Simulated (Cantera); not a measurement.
Cantera with NASA thermochemical tables; ideal gases at 1 bar, condensed phases pure. Values are per mole of reaction as written; species without (g) are pure solids or liquids, kept so even where they would boil at 1 bar.

12 H(g) + 4 CrN + 3 O₂(g) ⇌ 4 NH₃(g) + 2 Cr₂O₃

```csv
T (K),ΔH° (kJ),ΔS° (J/K),ΔG° (kJ),log10 K
525,?,?,?,?
625,?,?,?,?
725,-4659.5,-1335.9,-3691.0,265.92
825,?,?,?,?
925,?,?,?,?
```

Some entries are withheld; supply them.


- 525, ΔH° (kJ): -4634.9
- 525, ΔS° (J/K): -1295.9
- 525, ΔG° (kJ): -3954.5
- 525, log10 K: 393.44
- 625, ΔH° (kJ): -4647.8
- 625, ΔS° (J/K): -1318.6
- 625, ΔG° (kJ): -3823.7
- 625, log10 K: 319.56
- 825, ΔH° (kJ): -4670.1
- 825, ΔS° (J/K): -1349.7
- 825, ΔG° (kJ): -3556.7
- 825, log10 K: 225.18
- 925, ΔH° (kJ): -4679.9
- 925, ΔS° (J/K): -1360.9
- 925, ΔG° (kJ): -3421.1
- 925, log10 K: 193.19
